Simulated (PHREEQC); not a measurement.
Part of a PHREEQC output (ion-association model, wateq4f.dat) (species under 1e-09 mol/kgw left out):

```
Initial solution 1.

-----------------------------Solution composition------------------------------

	Elements           Molality       Moles

	Cl                1.300e-02   1.300e-02
	Cu(2)             4.300e-03   4.300e-03
	K                 1.300e-02   1.300e-02
	S(6)              4.300e-03   4.300e-03

----------------------------Description of solution----------------------------

                                       pH  =   4.957      Charge balance
                                       pe  =   4.000
                        Activity of water  =   0.999
                 Ionic strength (mol/kgw)  =   2.660e-02
                       Mass of water (kg)  =   1.000e+00
                 Total alkalinity (eq/kg)  =   5.670e-13
                       Temperature (°C)  =  35.00
                  Electrical balance (eq)  =   8.861e-13
 Percent error, 100*(Cat-|An|)/(Cat+|An|)  =   0.00
                               Iterations  =   8
                                  Total H  = 1.110125e+02
                                  Total O  = 5.552343e+01

----------------------------Distribution of species----------------------------

                                               Log       Log       Log    mole V
   Species          Molality    Activity  Molality  Activity     Gamma  cm³/mol

   H+              1.259e-05   1.104e-05    -4.900    -4.957    -0.057      0.00
   OH-             2.191e-09   1.859e-09    -8.659    -8.731    -0.071     (0)
   H2O             5.551e+01   9.994e-01     1.744    -0.000     0.000     18.12
Cl            1.300e-02
   Cl-             1.289e-02   1.095e-02    -1.890    -1.960    -0.071     (0)
   CuCl+           1.058e-04   9.008e-05    -3.976    -4.045    -0.070     (0)
   CuCl2           5.846e-07   5.882e-07    -6.233    -6.230     0.003     (0)
Cu(2)         4.300e-03
   Cu+2            3.431e-03   1.903e-03    -2.465    -2.721    -0.256     (0)
   CuSO4           7.480e-04   7.526e-04    -3.126    -3.123     0.003     (0)
   CuCl+           1.058e-04   9.008e-05    -3.976    -4.045    -0.070     (0)
   Cu2(OH)2+2      6.386e-06   3.393e-06    -5.195    -5.469    -0.275     (0)
   CuOH+           2.022e-06   1.722e-06    -5.694    -5.764    -0.070     (0)
   CuCl2           5.846e-07   5.882e-07    -6.233    -6.230     0.003     (0)
   Cu(OH)2         3.238e-07   3.258e-07    -6.490    -6.487     0.003     (0)
K             1.300e-02
   K+              1.281e-02   1.088e-02    -1.892    -1.963    -0.071     (0)
   KSO4-           1.908e-04   1.640e-04    -3.719    -3.785    -0.066     (0)
S(6)          4.300e-03
   SO4-2           3.358e-03   1.812e-03    -2.474    -2.742    -0.268     (0)
   CuSO4           7.480e-04   7.526e-04    -3.126    -3.123     0.003     (0)
   KSO4-           1.908e-04   1.640e-04    -3.719    -3.785    -0.066     (0)
   HSO4-           2.854e-06   2.440e-06    -5.544    -5.613    -0.068     (0)

------------------------------Saturation indices-------------------------------

  Phase               SI** log IAP   log K(308 K,   1 atm)

  Antlerite         0.63      8.92    8.29  Cu3(OH)4SO4
  Atacamite         0.57      7.47    6.90  Cu2(OH)3Cl
  Brochantite       0.78     16.12   15.34  Cu4(OH)6SO4
  Chalcanthite     -2.86     -5.46   -2.61  CuSO4:5H2O
  Cu(OH)2          -1.08      7.19    8.28  Cu(OH)2
  CuOCuSO4         -8.95      1.73   10.68  CuO:CuSO4
  CuSO4            -8.04     -5.46    2.58  CuSO4
  H2(g)           -17.91    -21.11   -3.19  H2
  H2O(g)           -1.26     -0.00    1.26  H2O
  Langite           0.27     16.12   15.85  Cu4(OH)6SO4:H2O
  Melanothallite  -10.08     -6.64    3.44  CuCl2
  O2(g)           -44.09    -47.05   -2.96  O2
  Tenorite         -0.06      7.19    7.26  CuO

**For a gas, SI = log10(fugacity). Fugacity = pressure * phi / 1 atm.
  For ideal gases, phi = 1.
```

### Question
What share of the K does its main species hold, and what mean charge does dissolved K carry?

### Answer
K+ holds 99 % of the K; over all its species the charge per K is 0.97.

This is a speciation only: nothing precipitates in the calculation. The solution is supersaturated, for example in Atacamite, so a real one may precipitate; this is no full list. Rows of some solids may be left out of the saturation table. The pe isn't typed and stays at its default of 4, so the indices of metals, sulfur and redox gases mean little. Solids whose constants lack an enthalpy keep their 25 °C log K in the table.
